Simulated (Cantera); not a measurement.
Input: 1 mol SiF₄, 5.2 mol NO, 97 mol H₂.

Method: chemical equilibrium by Gibbs-energy minimisation in Cantera with the NASA 1993 tables (ideal gas, pure condensed phases). Candidate condensed phases: H₂O, Si, SiO₂, Si₂N₂O, Si₃N₄; 58 gas species. The tables' values for SiF₂, SiF₃ are old estimates. The tables hold silica as quartz up to 1696 K and as liquid above; real silica turns to tridymite and cristobalite and melts near 1996 K. Rates play no part.

Stable condensed phases, one row left out:

```
T in K \ P in Pa
              5     15     45    140    410   1200   3700  11000  33000 100000
   1700       A      A      A      B      B      B      B      B      B      B
   1600       A      B      B      B      B      B      B      B      B      B
   1550       B      B      B      B      B      B      B      B      B      B
   1500       B      B      B      B      B      B      B      B      B      B
   1450       B      B      B      B      B      B      B      B      B      B
   1400       B      B      B      B      B      B      B      B      B      B
   1350       B      B      B      B      B      B      B      B      B      B
   1300       B      B      B      B      B      B      B      B      B      B
   1250       B      B      B      B      B      B      B      B      B      B
   1200       B      B      B      B      B      B      B      B      B      B
   1150       B      B      B      B      B      B      B      B      B      B
   1100       B      B      B      B      B      B      B      B      B      B
```

A: gas only; B: SiO₂.

Q: Give the row for 1650 K.

A: 5: gas only; 15: gas only; 45: SiO₂; 140: SiO₂; 410: SiO₂; 1200: SiO₂; 3700: SiO₂; 11000: SiO₂; 33000: SiO₂; 100000: SiO₂.
